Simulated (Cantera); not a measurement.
Source: NASA polynomial tables (part measured, part estimated), evaluated in Cantera. Values are per mole of reaction as written; species without (g) are pure solids or liquids, kept so even where they would boil at 1 bar.

TiO(g) + TiOCl₂(g) → TiO₂ + TiCl₂, with ΔH° = -969.0 kJ and ΔS° = -416.7 J/K at 300 K.

Problem. How far is the shortcut ΔG° ≈ ΔH°(300 K) − T·ΔS°(300 K) from the full temperature-dependent value at 625, 775, 925, 1075, 1225 K?

Solution. 
```json
[
 {"T (K)": "625", "shortcut (kJ)": "-708.6", "full (kJ)": "-712.0", "difference (kJ)": "3.4", "difference in log10 K": "-0.29"},
 {"T (K)": "775", "shortcut (kJ)": "-646.1", "full (kJ)": "-653.1", "difference (kJ)": "7.1", "difference in log10 K": "-0.48"},
 {"T (K)": "925", "shortcut (kJ)": "-583.6", "full (kJ)": "-595.3", "difference (kJ)": "11.8", "difference in log10 K": "-0.66"},
 {"T (K)": "1075", "shortcut (kJ)": "-521.1", "full (kJ)": "-538.5", "difference (kJ)": "17.4", "difference in log10 K": "-0.85"},
 {"T (K)": "1225", "shortcut (kJ)": "-458.6", "full (kJ)": "-482.5", "difference (kJ)": "24.0", "difference in log10 K": "-1.02"}
]
```
The shortcut ignores the heat-capacity change of the reaction.
